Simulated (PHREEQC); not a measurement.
**Alkaline etch or developer (model solution)**

Consider water at 20 °C with 19 mmol/kgw KOH, 0.00027 mmol/kgw H4SiO4 and 170 mmol/kgw (CH3)4NCl. Closed to the air; pH follows from the charge balance.

The numbers come from PHREEQC with the ion-association model, wateq4f.dat.

Question: Give the saturation index SI = log(IAP/K) of Quartz (SiO2), Chalcedony (SiO2), before anything precipitates. Which could form?

Answer: Quartz -5.13; Chalcedony -5.57. All of them are undersaturated. (pH 12.30.)

(CH3)4N+ isn't in the database: it is added as a free cation with an ion size of 4 Å.
